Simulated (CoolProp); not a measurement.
A single-stage vapour-compression cycle with the fluid: evaporating at 224.15 K (dew point), condensing at 282.15 K (bubble point), superheat 5 K, subcooling 8 K, compressor efficiency 0.9, no pressure losses. The same conditions are run with several fluids, on thermodynamics alone (safety and materials aside).

Model: reference Helmholtz-energy equation of state of each fluid (fluoroethane (R161): Wu 2012; R507A: Lemmon 2003; R115: Lemmon 2016; 1-butene: Lemmon 2005; R407C: Lemmon 2003; R404A: Lemmon 2003), in CoolProp. Blends and air are pseudo-pure fits.

```tsv
fluid	cooling COP	pressure ratio	discharge temperature (K)	refrigerating effect (kJ/kg)	volumetric capacity (kJ/m³)
fluoroethane (R161)	2.90	10.0	335.7	341	510
R507A	2.77	9.05	303.1	137	673
R115	2.70	9.06	285.7	83.7	447
1-butene	2.98	13.4	311.8	331	130
R407C	2.49	14.2	332.7	185	455
R404A	2.74	9.43	304.9	141	638
```
